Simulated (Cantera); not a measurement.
Source: NASA polynomial tables (part measured, part estimated), evaluated in Cantera. Values are per mole of reaction as written; species without (g) are pure solids or liquids, kept so even where they would boil at 1 bar.

2 Cr2N + 5 O2(g) = 2 NO2(g) + 2 Cr2O3, with ΔH° = -1950.7 kJ and ΔS° = -515.4 J/K at 300 K.

How far is the shortcut ΔG° ≈ ΔH°(300 K) − T·ΔS°(300 K) from the full temperature-dependent value at 398, 498, 598, 698, 798, 898, 998, 1098, 1198, 1298, 1398 K?


```json
[
 {"T (K)": "398", "shortcut (kJ)": "-1745.5", "full (kJ)": "-1745.9", "difference (kJ)": "0.4", "difference in log10 K": "-0.05"},
 {"T (K)": "498", "shortcut (kJ)": "-1694.0", "full (kJ)": "-1695.2", "difference (kJ)": "1.2", "difference in log10 K": "-0.13"},
 {"T (K)": "598", "shortcut (kJ)": "-1642.5", "full (kJ)": "-1644.7", "difference (kJ)": "2.2", "difference in log10 K": "-0.19"},
 {"T (K)": "698", "shortcut (kJ)": "-1590.9", "full (kJ)": "-1594.3", "difference (kJ)": "3.4", "difference in log10 K": "-0.26"},
 {"T (K)": "798", "shortcut (kJ)": "-1539.4", "full (kJ)": "-1544.2", "difference (kJ)": "4.8", "difference in log10 K": "-0.32"},
 {"T (K)": "898", "shortcut (kJ)": "-1487.8", "full (kJ)": "-1494.2", "difference (kJ)": "6.4", "difference in log10 K": "-0.37"},
 {"T (K)": "998", "shortcut (kJ)": "-1436.3", "full (kJ)": "-1444.3", "difference (kJ)": "8.0", "difference in log10 K": "-0.42"},
 {"T (K)": "1098", "shortcut (kJ)": "-1384.8", "full (kJ)": "-1394.4", "difference (kJ)": "9.7", "difference in log10 K": "-0.46"},
 {"T (K)": "1198", "shortcut (kJ)": "-1333.2", "full (kJ)": "-1344.6", "difference (kJ)": "11.4", "difference in log10 K": "-0.50"},
 {"T (K)": "1298", "shortcut (kJ)": "-1281.7", "full (kJ)": "-1294.7", "difference (kJ)": "13.0", "difference in log10 K": "-0.52"},
 {"T (K)": "1398", "shortcut (kJ)": "-1230.1", "full (kJ)": "-1244.8", "difference (kJ)": "14.7", "difference in log10 K": "-0.55"}
]
```
The shortcut ignores the heat-capacity change of the reaction.
